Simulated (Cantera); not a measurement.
An adiabatic, constant-pressure homogeneous reactor starts with C₂H₄ : O₂ : N₂ = 1 : 3 : 11.3 (molar parts), at 1525 K and 101000 Pa.

Detailed kinetics in Cantera: GRI-Mech 3.0 (53 species, 325 reactions). GRI-Mech 3.0 was tuned for natural gas; its chemistry of ethylene as a main component is partial and can be far from experiment.

Problem. Predict: time of steepest temperature rise; temperature at 0.400 s; equilibrium temperature; x(O₂) at 0.400 s; x(NO) at 0.400 s; x(N₂O) at 0.400 s; x(NO₂) at 0.400 s.

Solution. 
| Property | Value |
|---|---|
| time of steepest temperature rise | 31.2 µs |
| temperature at 0.400 s | 2820 K |
| equilibrium temperature | 2820 K |
| x(O₂) at 0.400 s | 0.0252 (gas-phase equilibrium 0.0252) |
| x(NO) at 0.400 s | 0.0123 (gas-phase equilibrium 0.0123) |
| x(N₂O) at 0.400 s | 6.51e-7 (gas-phase equilibrium 6.51e-7) |
| x(NO₂) at 0.400 s | 2.84e-6 (gas-phase equilibrium 2.84e-6) |
